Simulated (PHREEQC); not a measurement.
Model water analysis in mmol/kgw, 85 °C, pH 7.75:

| constituent | mmol/kgw |
|---|---|
| Na | 67.1 |
| K | 1.79 |
| Ca | 6.07 |
| Mg | 5.39 |
| Cl | 81.7 |
| S(6) | 5.82 |
| Alkalinity (meq/kgw) | 0.063 |
| Sr | 1.55 |
| Li | 0.0675 |
| Si | 0.0816 |
| Br | 0.0772 |

Valence states are taken as typed.

All values are PHREEQC results (Pitzer model, pitzer.dat), not measurements.

The ionic strength comes out as 0.113 mol/kgw. What activity coefficients do SO4-2, K+, Mg+2, Br-, Cl- get?

SO4-2 0.21, K+ 0.75, Mg+2 0.30, Br- 0.75, Cl- 0.74. Single-ion values are on the MacInnes scale.

Precipitation was switched off in this run. Examples of supersaturated solids here: Celestite. Others may be too. Species that the database lacks are ignored. Constants without temperature data keep their 25 °C values here.
